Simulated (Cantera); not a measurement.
Cantera with NASA thermochemical tables; ideal gases at 1 bar, condensed phases pure. Values are per mole of reaction as written; species without (g) are pure solids or liquids, kept so even where they would boil at 1 bar.

2 NO(g) + 6 Li(g) ⇌ O2(g) + 2 Li3N

```csv
T (K),ΔH° (kJ),ΔS° (J/K),ΔG° (kJ),log10 K
300,?,?,?,?
823,?,?,?,?
873,-1436.6,-876.2,-671.6,40.18
923,-1431.1,-870.2,-628.0,35.54
973,-1425.3,-864.0,-584.6,31.38
1023,-1419.1,-857.8,-541.6,27.65
1073,?,?,?,?
```

### Question
What belongs in the gaps?

### Answer

- 300, ΔH° (kJ): -1467.4
- 300, ΔS° (J/K): -923.7
- 300, ΔG° (kJ): -1190.3
- 300, log10 K: 207.25
- 823, ΔH° (kJ): -1441.6
- 823, ΔS° (J/K): -882.1
- 823, ΔG° (kJ): -715.6
- 823, log10 K: 45.42
- 1073, ΔH° (kJ): -1412.6
- 1073, ΔS° (J/K): -851.6
- 1073, ΔG° (kJ): -498.8
- 1073, log10 K: 24.28
